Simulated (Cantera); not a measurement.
A Cantera script and what it prints.

```python
import numpy as np
import cantera as ct

gas_names = """
    O2 SO2
""".split()
cond_names = """
    Fe(c) FeO(s) FeS(c) Fe2O3(s) Fe3O4(s)
""".split()


# ... load() reads the species with a 1 bar reference pressure and builds the phases ...
species = {s.name: s for s in load("nasa_gas.yaml", gas_names) + load("nasa_condensed.yaml", cond_names)}
T = 1450
g = {n: (s.thermo.h(T) - T * s.thermo.s(T)) / (ct.gas_constant * T * np.log(10)) for n, s in species.items()}
valid = cond_names  # the entries whose range holds T


def stable(la, lb):
    # potentials (over RT ln 10) of the two non-metals from log10 p(O2) and log10 p(SO2) in bar
    mu = {}
    mu["O"] = (g["O2"] + la) / 2
    mu["S"] = (g["SO2"] + lb - 2 * mu["O"]) / 1
    cost = {}
    for n in valid:
        c = species[n].composition
        cost[n] = (g[n] - sum(c.get(e, 0) * m for e, m in mu.items())) / c["Fe"]
    return min(cost, key=cost.get)


results = []
for lb in [1, -0.2, -1.4, -2.6, -3.9, -5.1, -6.3, -7.5, -8.7, -9.9, -11.1, -12.4, -13.6, -14.8, -16]:
    row = [stable(la, lb) for la in [-30, -27.9, -25.9, -23.8, -21.7, -19.7, -17.6, -15.5, -13.5, -11.4, -9.3, -7.3, -5.2, -3.1, -1.1, 1]]
    results.append(row)
    print(f"{lb:6.1f}  " + " ".join(f"{valid.index(n):x}" for n in row))
print("key: " + ", ".join(f"{i:x} {n}" for i, n in enumerate(valid)))
```

It prints:

```
   1.0  2 2 2 2 2 2 2 2 2 2 2 4 4 4 3 3
  -0.2  2 2 2 2 2 2 2 2 2 2 2 4 4 4 3 3
  -1.4  2 2 2 2 2 2 2 2 2 2 1 4 4 4 3 3
  -2.6  2 2 2 2 2 2 2 2 2 2 1 4 4 4 3 3
  -3.9  2 2 2 2 2 2 2 2 2 2 1 4 4 4 3 3
  -5.1  2 2 2 2 2 2 2 2 2 1 1 4 4 4 3 3
  -6.3  2 2 2 2 2 2 2 2 2 1 1 4 4 4 3 3
  -7.5  2 2 2 2 2 2 2 2 0 1 1 4 4 4 3 3
  -8.7  2 2 2 2 2 2 2 2 0 1 1 4 4 4 3 3
  -9.9  2 2 2 2 2 2 2 0 0 1 1 4 4 4 3 3
 -11.1  2 2 2 2 2 2 0 0 0 1 1 4 4 4 3 3
 -12.4  2 2 2 2 2 2 0 0 0 1 1 4 4 4 3 3
 -13.6  2 2 2 2 2 0 0 0 0 1 1 4 4 4 3 3
 -14.8  2 2 2 2 2 0 0 0 0 1 1 4 4 4 3 3
 -16.0  2 2 2 2 0 0 0 0 0 1 1 4 4 4 3 3
key: 0 Fe(c), 1 FeO(s), 2 FeS(c), 3 Fe2O3(s), 4 Fe3O4(s)
```

Source: NASA polynomial tables (part measured, part estimated), evaluated in Cantera. FeO, FeS: taken at fixed stoichiometry. Part of the grid cannot be reached: there another gas would pass 10 bar, or a non-metal would condense.
